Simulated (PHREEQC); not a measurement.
Metal-bearing waste water: an equilibrium model

Consider water at 30 °C with 0.014 mol FeCl3, 0.012 mol H2SO4 and 0.22 mol Na2SO4 per kg of water. Closed to the air; pH follows from the charge balance.

Computed with PHREEQC (ion-association model, phreeqc.dat).

Task: Give the saturation index SI = log(IAP/K) of Hematite (Fe2O3), Halite (NaCl), Fe(OH)3(a) (Fe(OH)3), Goethite (FeOOH), before anything precipitates. Which could form?

Result: Hematite +8.94; Halite -3.71; Fe(OH)3(a) -2.62; Goethite +3.45. Supersaturated: Hematite, Goethite. (pH 2.35.)
